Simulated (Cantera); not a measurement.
Sublimation and decomposition of ceramics: TiN + C + H2

Charge: 1 mol TiN, 0.0097 mol C, 0.98 mol H2, at 0.133 bar.

These are equilibrium values from Cantera (NASA tables, ideal gas, pure condensed phases), not measurements of a reactor. Candidate condensed phases: C, C6H6, C7H8, C8H18, Ti, TiC, TiN; 93 gas species. Mutual solubility and eutectic melting of coexisting phases are not modelled. TiN, TiC: taken at fixed stoichiometry. Condensed phases not in the tables: solid solutions among these carbides, nitrides and lower oxides. Rates play no part.

| T (K) | x H2 | x H | x N2 | x Ti | x HCN | x HNC | x CH4 | x NH3 | n TiC(s) | n TiN(s) |
|---|---|---|---|---|---|---|---|---|---|---|
| 2098 | 0.987 | 0.00837 | 0.00489 | 3.41e-6 | 1.51e-5 | 1.02e-6 | 4.40e-7 | 1.57e-7 | 0.00968 | 0.990 |
| 2148 | 0.984 | 0.0113 | 0.00489 | 9.72e-6 | 1.49e-5 | 1.08e-6 | 3.22e-7 | 1.45e-7 | 0.00968 | 0.990 |
| 2198 | 0.980 | 0.0151 | 0.00488 | 2.64e-5 | 1.46e-5 | 1.15e-6 | 2.38e-7 | 1.35e-7 | 0.00968 | 0.990 |
| 2248 | 0.975 | 0.0199 | 0.00489 | 6.84e-5 | 1.44e-5 | 1.22e-6 | 1.79e-7 | 1.25e-7 | 0.00968 | 0.990 |
| 2298 | 0.969 | 0.0258 | 0.00493 | 0.000169 | 1.43e-5 | 1.30e-6 | 1.36e-7 | 1.17e-7 | 0.00968 | 0.990 |
| 2348 | 0.961 | 0.0332 | 0.00502 | 0.000401 | 1.43e-5 | 1.39e-6 | 1.05e-7 | 1.10e-7 | 0.00968 | 0.990 |
| 2398 | 0.952 | 0.0421 | 0.00525 | 0.000902 | 1.47e-5 | 1.53e-6 | 8.27e-8 | 1.04e-7 | 0.00968 | 0.989 |
| 2448 | 0.939 | 0.0528 | 0.00572 | 0.00192 | 1.58e-5 | 1.74e-6 | 6.69e-8 | 1.01e-7 | 0.00968 | 0.988 |
x: gas mole fraction; n: condensed amount in mol.

From 2098 K to 2448 K the condensed part is TiC(s) + TiN(s). The main Ti-bearing gas is Ti throughout.
